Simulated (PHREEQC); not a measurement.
Part of a PHREEQC output (ion-association model, wateq4f.dat) (species under 1e-09 mol/kgw left out):

```
Initial solution 1.

-----------------------------Solution composition------------------------------

	Elements           Molality       Moles

	Ca                7.500e-02   7.500e-02
	Cl                1.500e-01   1.500e-01
	Na                6.600e-01   6.600e-01
	S(6)              3.300e-01   3.300e-01

----------------------------Description of solution----------------------------

                                       pH  =   7.414      Charge balance
                                       pe  =   4.000
                        Activity of water  =   0.982
                 Ionic strength (mol/kgw)  =   8.642e-01
                       Mass of water (kg)  =   1.000e+00
                 Total alkalinity (eq/kg)  =  -4.461e-17
                       Temperature (°C)  =  13.00
                  Electrical balance (eq)  =   1.350e-13
 Percent error, 100*(Cat-|An|)/(Cat+|An|)  =   0.00
                               Iterations  =   8
                                  Total H  = 1.110124e+02
                                  Total O  = 5.682622e+01

----------------------------Distribution of species----------------------------

                                               Log       Log       Log    mole V
   Species          Molality    Activity  Molality  Activity     Gamma  cm³/mol

   OH-             1.628e-07   9.689e-08    -6.788    -7.014    -0.225     (0)
   H+              5.132e-08   3.852e-08    -7.290    -7.414    -0.125      0.00
   H2O             5.551e+01   9.816e-01     1.744    -0.008     0.000     18.03
Ca            7.500e-02
   CaSO4           4.118e-02   5.025e-02    -1.385    -1.299     0.086     (0)
   Ca+2            3.382e-02   8.574e-03    -1.471    -2.067    -0.596     (0)
   CaOH+           5.299e-08   3.626e-08    -7.276    -7.441    -0.165     (0)
   CaHSO4+         1.285e-08   9.943e-09    -7.891    -8.003    -0.111     (0)
Cl            1.500e-01
   Cl-             1.500e-01   9.197e-02    -0.824    -1.036    -0.212     (0)
Na            6.600e-01
   Na+             5.669e-01   4.059e-01    -0.246    -0.392    -0.145     (0)
   NaSO4-          9.305e-02   6.203e-02    -1.031    -1.207    -0.176     (0)
S(6)          3.300e-01
   SO4-2           1.958e-01   3.301e-02    -0.708    -1.481    -0.773     (0)
   NaSO4-          9.305e-02   6.203e-02    -1.031    -1.207    -0.176     (0)
   CaSO4           4.118e-02   5.025e-02    -1.385    -1.299     0.086     (0)
   HSO4-           1.516e-07   9.645e-08    -6.819    -7.016    -0.196     (0)
   CaHSO4+         1.285e-08   9.943e-09    -7.891    -8.003    -0.111     (0)

------------------------------Saturation indices-------------------------------

  Phase               SI** log IAP   log K(286 K,   1 atm)

  Gypsum            1.02     -3.56   -4.59  CaSO4:2H2O
  H2(g)           -22.83    -25.92   -3.10  H2
  H2O(g)           -1.84     -0.01    1.83  H2O
  Halite           -2.98     -1.43    1.55  NaCl
  Mirabilite       -0.65     -2.35   -1.70  Na2SO4:10H2O
  O2(g)           -41.79    -44.58   -2.79  O2
  Portlandite     -11.01     12.75   23.75  Ca(OH)2
  Thenardite       -2.10     -2.26   -0.16  Na2SO4

**For a gas, SI = log10(fugacity). Fugacity = pressure * phi / 1 atm.
  For ideal gases, phi = 1.
```

Task: What share of the S does its main species hold, and what mean charge does dissolved S carry?

Result: SO4-2 holds 59 % of the S; over all its species the charge per S is -1.47.

No solid was allowed to form. Saturation is exceeded, for instance for Gypsum; the values hold only as long as no solid forms. The ionic strength is past about 0.7 mol/kgw, beyond the range of this activity model, so the values are rough. Complexes and solids missing from the database can't appear. Away from 25 °C the constants follow the database's enthalpies or fits; those with neither stay at their 25 °C values. Rows of some solids may be left out of the saturation table. The pe isn't typed and stays at its default of 4, so the indices of metals, sulfur and redox gases mean little. Solids whose constants lack an enthalpy keep their 25 °C log K in the table.
